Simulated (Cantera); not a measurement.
# Equilibrium for thermal oxidation and active oxidation of silicon: Si + CO2 + N2

Input: 1 mol Si, 0.3 mol CO2, a varied amount of N2, held at 3.30 bar.

Equilibrium computed with Cantera from the NASA thermochemical tables; the gas is ideal and each condensed phase is pure. Candidate condensed phases: C, Si, SiC, SiO2, Si2N2O, Si3N4; 34 gas species. N2 is the only nitrogen source here; it is nearly inert below about 1500 K, so the nitride shown seldom forms there in practice. Mutual solubility and eutectic melting of coexisting phases are not modelled. The tables hold silica as quartz up to 1696 K and as liquid above; real silica turns to tridymite and cristobalite and melts near 1996 K. Kinetics and transport are ignored.

Stable condensed phases:

```
T in K \ n(N2) in mol
          19  29  46  71 110 170 270 420 660
   1750    A   A   A   B   B   B   C   C   C
   1675    A   A   A   A   A   B   B   B   C
   1600    A   A   A   A   A   A   A   A   B
   1525    A   A   A   A   A   A   A   A   A
   1450    A   A   A   A   A   A   A   A   A
   1375    A   A   A   A   A   A   A   A   A
   1300    A   A   A   A   A   A   A   A   A
   1225    A   A   A   A   A   A   A   A   A
   1150    D   D   A   A   A   A   A   A   A
   1075    D   D   D   D   D   A   A   A   A
   1000    D   D   D   D   D   D   D   D   A
    925    D   D   D   D   D   D   D   D   D
```

A: C + Si2N2O; B: C + Si2N2O + Si3N4; C: Si2N2O + Si3N4; D: C + SiO2 + Si2N2O.
